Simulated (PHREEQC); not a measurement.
# Hard or scaling water: an equilibrium model

Dissolve 2.3 mmol/kgw SrCl2, 0.074 mmol/kgw NaF and 0.7 mmol/kgw H4SiO4 at 25 °C. Closed to the air; pH follows from the charge balance.

Equilibrium calculation in PHREEQC: ion-association model, wateq4f.dat.

Problem. Give the saturation index SI = log(IAP/K) of Chalcedony (SiO2), SiO2(a) (SiO2), Quartz (SiO2), before anything precipitates. Which could form?

Solution. Chalcedony +0.40; SiO2(a) -0.44; Quartz +0.83. Supersaturated: Chalcedony, Quartz. (pH 6.49.)

SiF6-2 is the database's only silicon fluoride.
